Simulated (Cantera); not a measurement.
A closed system holds: 1 mol (CH₃)₂SiCl₂, a varied amount of H₂, equilibrated at 0.133 bar.

Method: chemical equilibrium by Gibbs-energy minimisation in Cantera with the NASA 1993 tables (ideal gas, pure condensed phases). Candidate condensed phases: C, C₆H₆, C₇H₈, C₈H₁₈, Si, SiC; 109 gas species. The feed counts by its element totals alone. The tables' values for SiCl₃ are old estimates. The numbers say what is thermodynamically allowed, not how fast it happens.

Stable condensed phases, one row left out:

```
T in K \ n(H₂) in mol
          190  340  490  630  780  930 1100
   2125     A    B    B    B    B    B    B
   2100     A    A    B    B    B    B    B
   2075     A    A    B    B    B    B    B
   2050     A    A    B    B    B    B    B
   2025     A    A    A    B    B    B    B
   1975     A    A    A    A    B    B    B
   1950     A    A    A    A    A    B    B
   1925     A    A    A    A    A    A    B
   1900     A    A    A    A    A    A    A
   1875     A    A    A    A    A    A    A
   1850     A    A    A    A    A    A    A
```

A: C + SiC; B: SiC.

Give the row for 2000 K.

190: C + SiC; 340: C + SiC; 490: C + SiC; 630: C + SiC; 780: SiC; 930: SiC; 1100: SiC.
